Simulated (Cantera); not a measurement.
Feed: 1 mol C₂H₄, 0.02 mol O₂, 26 mol N₂, at 0.00300 bar.

Equilibrium computed with Cantera from the NASA thermochemical tables; the gas is ideal and each condensed phase is pure. Candidate condensed phases: C, C₆H₆, C₇H₈, C₈H₁₈, H₂O; 136 gas species. The numbers say what is thermodynamically allowed, not how fast it happens.

log p: log10 of the partial pressure in bar; n: condensed amount in mol.

```csv
T (°C),log p N₂,log p H₂,log p H,log p HCN,n C(graphite)
677,-2.56,-3.67,-11.09,-8.76,1.96
777,-2.56,-3.67,-9.93,-8.07,1.96
877,-2.56,-3.67,-8.96,-7.49,1.96
977,-2.56,-3.67,-8.15,-7.01,1.96
1077,-2.56,-3.67,[?],[?],1.96
1177,-2.56,-3.67,-6.86,-6.25,1.95
1277,-2.56,-3.67,-6.34,-5.94,1.95
1377,-2.56,-3.67,-5.88,-5.67,1.94
1477,-2.56,-3.68,[?],[?],1.92
1577,-2.56,-3.68,-5.11,-5.23,1.90
1677,-2.56,-3.70,-4.79,-5.05,1.87
1777,-2.56,-3.72,-4.50,-4.89,1.83
1877,-2.56,-3.76,-4.25,-4.75,1.77
```

Complete the blanks.


- 1077, log p H: -7.46
- 1077, log p HCN: -6.60
- 1477, log p H: -5.47
- 1477, log p HCN: -5.44
